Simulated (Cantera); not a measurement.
Cantera run:

```python
import numpy as np
import cantera as ct

gas_names = """
    NbO2 H2O OH
""".split()
cond_names = """
    NbO(s) NbO(L)
""".split()


# ... load() reads the species with a 1 bar reference pressure and builds the phases ...
species = {s.name: s for s in load("nasa_gas.yaml", gas_names) + load("nasa_condensed.yaml", cond_names)}
# Each term lists the table entries of one substance; the one whose range holds T is used.
reactions = {
    'NbO2(g) + H2O(g) = 2 OH(g) + NbO':
        [(-1, ['NbO2']), (-1, ['H2O']), (2, ['OH']), (1, ['NbO(s)', 'NbO(L)'])],
}


def pick(names, T):
    return next(species[n] for n in names if species[n].thermo.min_temp <= T <= species[n].thermo.max_temp)


results = []
for label, terms in reactions.items():
    print(label)
    print("     T/K   dH/kJ  dS/(J/K)   dG/kJ   log10 K")
    for T in [525, 625, 725, 825, 925, 1025, 1125, 1225, 1325]:
        used = [(nu, pick(names, T)) for nu, names in terms]
        dH = sum(nu * s.thermo.h(T) for nu, s in used) / 1e6
        dS = sum(nu * s.thermo.s(T) for nu, s in used) / 1e3
        dG = dH - T * dS / 1e3
        logK = -dG * 1e6 / (ct.gas_constant * T * np.log(10))
        results.append((label, T, dH, dS, dG, logK, [s.name for _, s in used]))
        print(f"{T:8g} {dH:8.1f} {dS:8.1f} {dG:8.1f} {logK:8.2f}")
```

Result:

```
NbO2(g) + H2O(g) = 2 OH(g) + NbO
     T/K   dH/kJ  dS/(J/K)   dG/kJ   log10 K
     525    105.6    -36.2    124.6   -12.40
     625    107.5    -33.0    128.1   -10.70
     725    109.1    -30.5    131.3    -9.46
     825    110.8    -28.4    134.2    -8.50
     925    112.3    -26.6    136.9    -7.73
    1025    113.9    -25.0    139.5    -7.11
    1125    115.5    -23.5    141.9    -6.59
    1225    117.2    -22.1    144.2    -6.15
    1325    118.8    -20.8    146.4    -5.77
```

Cantera with NASA thermochemical tables; ideal gases at 1 bar, condensed phases pure. NbO: taken at fixed stoichiometry. Condensed species are held in their standard states even where they would react or evaporate.
